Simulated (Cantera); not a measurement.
Thermodynamics of silicon oxide and oxynitride deposition, feed SiH4 + O2

Input: 1 mol SiH4, 0.61 mol O2.

Method: chemical equilibrium by Gibbs-energy minimisation in Cantera with the NASA 1993 tables (ideal gas, pure condensed phases). Candidate condensed phases: H2O, Si, SiO2; 18 gas species. Each liquid is taken as pure. Mutual solubility and eutectic melting of coexisting phases are not modelled. The tables hold silica as quartz up to 1696 K and as liquid above; real silica turns to tridymite and cristobalite and melts near 1996 K. Rates play no part.

Question: Map the stable condensed phases over T = 1327, 1377, 1427, 1477, 1527, 1577, 1627, 1677, 1727, 1777, 1827 °C and P in Pa = 5, 26, 140, 710, 3700, 19000, 100000.

Answer: 
```
T in °C \ P in Pa
              5     26    140    710   3700  19000 100000
   1827       A      A      A      A      B      B      B
   1777       A      A      A      B      B      B      B
   1727       A      A      A      B      B      B      B
   1677       A      A      B      B      B      B      C
   1627       A      A      B      B      B      B      C
   1577       A      B      B      B      B      B      C
   1527       A      B      B      B      B      C      C
   1477       B      B      B      B      B      C      C
   1427       B      B      B      B      B      C      C
   1377       B      B      B      B      C      C      C
   1327       B      B      B      B      C      C      C
```
A: gas only; B: SiO2; C: Si + SiO2.
